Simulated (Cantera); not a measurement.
Source: NASA polynomial tables (part measured, part estimated), evaluated in Cantera. Values are per mole of reaction as written; species without (g) are pure solids or liquids, kept so even where they would boil at 1 bar.

### Question
Between 300 and 1075 K, where is each reaction favourable under standard conditions?
- 3 NO2(g) + 2 CrN ⇌ 2 CrO3(g) + 5 N(g)
- 3 NO2(g) + Cr2O3 ⇌ 2 CrO3(g) + 3 NO(g)

### Answer
- 3 NO2(g) + 2 CrN ⇌ 2 CrO3(g) + 5 N(g): ΔG° is 1758 kJ at 300 K and 1363 kJ at 1075 K; it stays positive (K < 1). ΔH° is 1914 kJ and ΔS° 512 J/K at 1075 K.
- 3 NO2(g) + Cr2O3 ⇌ 2 CrO3(g) + 3 NO(g): ΔG° is 611 kJ at 300 K and 342 kJ at 1075 K; it stays positive (K < 1). ΔH° is 703 kJ and ΔS° 336 J/K at 1075 K.
